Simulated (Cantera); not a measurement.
Mixture: C2H4 : O2 : N2 = 1 : 6.38 : 24 (molar parts), equivalence ratio 0.47, at 4280 Torr, adiabatic and at constant pressure. Ignition delay is the time to a rise of 400 K.

Cantera simulation using GRI-Mech 3.0 (53 species, 325 reactions); the numbers are that mechanism's predictions, not measurements. GRI-Mech 3.0 was tuned for natural gas; its chemistry of ethylene as a main component is partial and can be far from experiment.

**Question.** What does this change do: pressure from 4280 Torr to 3680 Torr?

**Answer.** 
| quantity | before | after |
|---|---|---|
| delay at 1025 K | 70.4 ms | 73.7 ms |
| delay at 1125 K | 5.24 ms | 4.88 ms |
| delay at 1225 K | 0.404 ms | 0.370 ms |
| delay at 1325 K | 49.9 µs | 49.1 µs |
| delay at 1425 K | 17.0 µs | 18.4 µs |
| delay at 1525 K | 9.13 µs | 10.2 µs |
| apparent activation energy between 1325 and 1525 K | 140 kJ/mol | 130 kJ/mol |
